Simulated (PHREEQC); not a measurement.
PHREEQC input (ion-association model, phreeqc.dat):

```
SOLUTION 1
  temp 11
  units mmol/kgw
  pH 7 charge
  K 40
  Si 0.027
  C(4) 1 CO2(g) -2
END
```

Output (species under 1e-08 mol/kgw left out):

```
Initial solution 1.

-----------------------------Solution composition------------------------------

	Elements           Molality       Moles

	C(4)              4.012e-02   4.012e-02  Equilibrium with CO2(g)
	K                 4.000e-02   4.000e-02
	Si                2.700e-05   2.700e-05

----------------------------Description of solution----------------------------

                                       pH  =   8.258      Charge balance
                                       pe  =   4.000
    Specific Conductance (µS/cm,  11°C)  = 2929
                        Density (g/cm³)  =   1.00232
                               Volume (L)  =   1.00168
                        Activity of water  =   0.999
                 Ionic strength (mol/kgw)  =   4.040e-02
                       Mass of water (kg)  =   1.000e+00
                 Total alkalinity (eq/kg)  =   4.000e-02
                       Total CO2 (mol/kg)  =   4.012e-02
                       Temperature (°C)  =  11.00
                  Electrical balance (eq)  =  -3.659e-14
 Percent error, 100*(Cat-|An|)/(Cat+|An|)  =  -0.00
                               Iterations  =   7
                                  Total H  = 1.110517e+02
                                  Total O  = 5.562616e+01

----------------------------Distribution of species----------------------------

                                               Log       Log       Log    mole V
   Species          Molality    Activity  Molality  Activity     Gamma  cm³/mol

   OH-             7.013e-07   5.813e-07    -6.154    -6.236    -0.082     -4.74
   H2O             5.551e+01   9.986e-01     1.744    -0.001     0.000     18.02
C(4)          4.012e-02
   HCO3-           3.921e-02   3.306e-02    -1.407    -1.481    -0.074     23.53
   CO2             5.149e-04   5.197e-04    -3.288    -3.284     0.004     33.72
   CO3-2           3.962e-04   2.004e-04    -3.402    -3.698    -0.296     -6.54
K             4.000e-02
   K+              4.000e-02   3.320e-02    -1.398    -1.479    -0.081      8.58
Si            2.700e-05
   H4SiO4          2.650e-05   2.675e-05    -4.577    -4.573     0.004     53.53
   H3SiO4-         5.024e-07   4.185e-07    -6.299    -6.378    -0.079     27.58

------------------------------Saturation indices-------------------------------

  Phase               SI** log IAP   log K(284 K,   1 atm)

  Chalcedony       -0.85     -4.57   -3.72  SiO2
  CO2(g)           -2.00     -3.28   -1.28  CO2	 Pressure   0.0 atm, phi 1.000
  H2(g)           -24.54    -27.60   -3.06  H2
  H2O(g)           -1.88     -0.00    1.88  H2O
  O2(g)           -39.14    -41.92   -2.78  O2
  Quartz           -0.37     -4.57   -4.20  SiO2
  SiO2(a)          -1.74     -4.57   -2.83  SiO2

**For a gas, SI = log10(fugacity). Fugacity = pressure * phi / 1 atm.
  For ideal gases, phi = 1.
```

No solid was allowed to form. Constants without temperature data keep their 25 °C values here. Rows of some solids may be left out of the saturation table. The pe isn't typed and stays at its default of 4, so the indices of metals, sulfur and redox gases mean little. Solids whose constants lack an enthalpy keep their 25 °C log K in the table.
